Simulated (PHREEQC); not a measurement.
Predominance of S at 10 °C: total S 1e-05 mol/kgw, P 0.0046, Cl 0.00011, in an inert sodium salt; pH is set by adding NaOH or an inert acid, and the ionic strength runs from 0.015 to 0.14 mol/kgw over the map. No CO2 enters from the air. The second axis is pe, inside the stability field of water, with full redox equilibrium. Only these solids could form: Mirabilite, Sulfur. The polysulfide entries of wateq4f.dat were taken out for this run. Each point names the form that holds most of the S.

All values are PHREEQC results (ion-association model, wateq4f.dat), not measurements.

### Question
At pe = 3.5, how does the predominant form change with pH (grid from 1 to 13, step 1)?

### Answer
H2S (aq) at pH 1; SO4-2 at pH 2 to 13.

### Question
At pe = 9.5, how does the predominant form change with pH (grid from 1 to 11, step 1)?

### Answer
HSO4- at pH 1; SO4-2 at pH 2 to 11.

Phases and species missing from the database can't appear, and slow reactions may keep a real system off this map. H3PO4, which wateq4f.dat lacks, is added to it with the constant of phreeqc.dat. Away from 25 °C the constants follow the database's enthalpies or fits; those with neither stay at their 25 °C values. Bromine and chlorine redox is not in the database.
